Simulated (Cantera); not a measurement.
Charge: 1 mol FeS, 92 mol H₂.

Points: T (K) = 873, 973, 1073, 1173, 1273, 1373, 1473, 1573, 1673, 1773, 1873, 1973, 2073, 2173; P (Pa) = 10, 32, 100, 320, 1000, 3200, 10000, 32000, 100000, 320000, 1e+06.

Cantera's Mixture.equilibrate('TP', solver="vcs", rtol=1e-11, max_steps=5000) on the NASA tables stopped like this:

```
ERROR: FAILURE its = 5001!

*******************************************************************************
CanteraError thrown by MultiPhase::equilibrate:
VCS solver failed. Return code: -1
*******************************************************************************
```

Task: What got this run through?

Result: Several could match; the one computed here: The failure is numerical, not chemical. The same input converged with solver="gibbs", rtol=1e-10, max_steps=50000, and the result passed a check of the equilibrium conditions:
```
    873         10  Fe(a) + FeS(c)
    973         10  Fe(a) + FeS(c)
   1073         10  Fe(a) + FeS(c)
   1173         10  Fe(a) + FeS(c)
   1273         10  Fe(c)
   1373         10  Fe(c)
   1473         10  Fe(c)
   1573         10  Fe(c)
   1673         10  gas only
   1773         10  gas only
   1873         10  gas only
   1973         10  gas only
   2073         10  gas only
   2173         10  gas only
    873         32  Fe(a) + FeS(c)
    973         32  Fe(a) + FeS(c)
   1073         32  Fe(a) + FeS(c)
   1173         32  Fe(a) + FeS(c)
   1273         32  Fe(c) + FeS(c)
   1373         32  Fe(c)
   1473         32  Fe(c)
   1573         32  Fe(c)
   1673         32  gas only
   1773         32  gas only
   1873         32  gas only
   1973         32  gas only
   2073         32  gas only
   2173         32  gas only
    873        100  Fe(a) + FeS(c)
    973        100  Fe(a) + FeS(c)
   1073        100  Fe(a) + FeS(c)
   1173        100  Fe(a) + FeS(c)
   1273        100  Fe(c) + FeS(c)
   1373        100  Fe(c)
   1473        100  Fe(c)
   1573        100  Fe(c)
   1673        100  Fe(d)
   1773        100  gas only
   1873        100  gas only
   1973        100  gas only
   2073        100  gas only
   2173        100  gas only
    873        320  Fe(a) + FeS(c)
    973        320  Fe(a) + FeS(c)
   1073        320  Fe(a) + FeS(c)
   1173        320  Fe(a) + FeS(c)
   1273        320  Fe(c) + FeS(c)
   1373        320  Fe(c)
   1473        320  Fe(c)
   1573        320  Fe(c)
   1673        320  Fe(d)
   1773        320  Fe(d)
   1873        320  gas only
   1973        320  gas only
   2073        320  gas only
   2173        320  gas only
    873       1000  Fe(a) + FeS(c)
    973       1000  Fe(a) + FeS(c)
   1073       1000  Fe(a) + FeS(c)
   1173       1000  Fe(a) + FeS(c)
   1273       1000  Fe(c) + FeS(c)
   1373       1000  Fe(c) + FeS(c)
   1473       1000  Fe(c)
   1573       1000  Fe(c)
   1673       1000  Fe(d)
   1773       1000  Fe(d)
   1873       1000  Fe(L)
   1973       1000  gas only
   2073       1000  gas only
   2173       1000  gas only
    873       3200  Fe(a) + FeS(c)
    973       3200  Fe(a) + FeS(c)
   1073       3200  Fe(a) + FeS(c)
   1173       3200  Fe(a) + FeS(c)
   1273       3200  Fe(c) + FeS(c)
   1373       3200  Fe(c) + FeS(c)
   1473       3200  Fe(c)
   1573       3200  Fe(c)
   1673       3200  Fe(d)
   1773       3200  Fe(d)
   1873       3200  Fe(L)
   1973       3200  Fe(L)
   2073       3200  gas only
   2173       3200  gas only
    873      1e+04  Fe(a) + FeS(c)
    973      1e+04  Fe(a) + FeS(c)
   1073      1e+04  Fe(a) + FeS(c)
   1173      1e+04  Fe(a) + FeS(c)
   1273      1e+04  Fe(c) + FeS(c)
   1373      1e+04  Fe(c) + FeS(c)
   1473      1e+04  Fe(c)
   1573      1e+04  Fe(c)
   1673      1e+04  Fe(d)
   1773      1e+04  Fe(d)
   1873      1e+04  Fe(L)
   1973      1e+04  Fe(L)
   2073      1e+04  Fe(L)
   2173      1e+04  gas only
    873    3.2e+04  Fe(a) + FeS(c)
    973    3.2e+04  Fe(a) + FeS(c)
   1073    3.2e+04  Fe(a) + FeS(c)
   1173    3.2e+04  Fe(a) + FeS(c)
   1273    3.2e+04  Fe(c) + FeS(c)
   1373    3.2e+04  Fe(c) + FeS(c)
   1473    3.2e+04  Fe(c)
   1573    3.2e+04  Fe(c)
   1673    3.2e+04  Fe(d)
   1773    3.2e+04  Fe(d)
   1873    3.2e+04  Fe(L)
   1973    3.2e+04  Fe(L)
   2073    3.2e+04  Fe(L)
   2173    3.2e+04  Fe(L)
    873      1e+05  Fe(a) + FeS(c)
    973      1e+05  Fe(a) + FeS(c)
   1073      1e+05  Fe(a) + FeS(c)
   1173      1e+05  Fe(a) + FeS(c)
   1273      1e+05  Fe(c) + FeS(c)
   1373      1e+05  Fe(c) + FeS(c)
   1473      1e+05  Fe(c)
   1573      1e+05  Fe(c)
   1673      1e+05  Fe(d)
   1773      1e+05  Fe(d)
   1873      1e+05  Fe(L)
   1973      1e+05  Fe(L)
   2073      1e+05  Fe(L)
   2173      1e+05  Fe(L)
    873    3.2e+05  Fe(a) + FeS(c)
    973    3.2e+05  Fe(a) + FeS(c)
   1073    3.2e+05  Fe(a) + FeS(c)
   1173    3.2e+05  Fe(a) + FeS(c)
   1273    3.2e+05  Fe(c) + FeS(c)
   1373    3.2e+05  Fe(c) + FeS(c)
   1473    3.2e+05  Fe(c)
   1573    3.2e+05  Fe(c)
   1673    3.2e+05  Fe(d)
   1773    3.2e+05  Fe(d)
   1873    3.2e+05  Fe(L)
   1973    3.2e+05  Fe(L)
   2073    3.2e+05  Fe(L)
   2173    3.2e+05  Fe(L)
    873      1e+06  Fe(a) + FeS(c)
    973      1e+06  Fe(a) + FeS(c)
   1073      1e+06  Fe(a) + FeS(c)
   1173      1e+06  Fe(a) + FeS(c)
   1273      1e+06  Fe(c) + FeS(c)
   1373      1e+06  Fe(c) + FeS(c)
   1473      1e+06  Fe(c)
   1573      1e+06  Fe(c)
   1673      1e+06  Fe(d)
   1773      1e+06  Fe(d)
   1873      1e+06  Fe(L)
   1973      1e+06  Fe(L)
   2073      1e+06  Fe(L)
   2173      1e+06  Fe(L)
```

The gas is ideal and each condensed phase is pure. Metal and sulfide melt together well below either melting point, which pure phases cannot show. Mutual solubility and eutectic melting of coexisting phases are not modelled. FeS: taken at fixed stoichiometry.
